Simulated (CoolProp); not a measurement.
A single-stage vapour-compression cycle with the fluid: evaporating at 251.15 K (dew point), condensing at 320.15 K (bubble point), superheat 0 K, subcooling 2 K, compressor efficiency 0.6, no pressure losses. The same conditions are run with several fluids, on thermodynamics alone (safety and materials aside).

Values from CoolProp's reference Helmholtz-energy equation of state of each fluid (R227EA: Lemmon 2016; R245fa: Akasaka 2015; R1234yf: Lemmon 2022; 1-butene: Lemmon 2005; carbonyl sulfide: Lemmon 2006).

| fluid | cooling COP | pressure ratio | discharge temperature (K) | refrigerating effect (kJ/kg) | volumetric capacity (kJ/m³) |
|---|---|---|---|---|---|
| R227EA | ? | ? | 323.2 | 57.2 | 383 |
| R245fa | 1.60 | 17.9 | 349.9 | ? | 147 |
| R1234yf | 1.36 | 8.71 | ? | ? | ? |
| 1-butene | ? | 10.5 | ? | 256 | 371 |
| carbonyl sulfide | 1.62 | 6.70 | 433.3 | 200 | 1950 |

Question: Complete the blanks.

Answer: 
- R227EA, cooling COP: 1.24
- R227EA, pressure ratio: 10.8
- R245fa, refrigerating effect (kJ/kg): 129
- R1234yf, discharge temperature (K): 338.5
- R1234yf, refrigerating effect (kJ/kg): 86.4
- R1234yf, volumetric capacity (kJ/m³): 696
- 1-butene, cooling COP: 1.64
- 1-butene, discharge temperature (K): 359.2
